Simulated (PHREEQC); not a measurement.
Solution (50 °C): 0.027 mol/kgw NaOH and 0.01 mol/kgw K2SiO3. Closed to the air; pH follows from the charge balance.

Model: ion-association model, phreeqc.dat, run in PHREEQC.

### Question
Give the saturation index SI = log(IAP/K) of Chalcedony (SiO2), SiO2(a) (SiO2), Quartz (SiO2), before anything precipitates. Which could form?

### Answer
Chalcedony -1.11; SiO2(a) -1.87; Quartz -0.75. All of them are undersaturated. (pH 11.71.)

Away from 25 °C the constants follow the database's enthalpies or fits; those with neither stay at their 25 °C values.
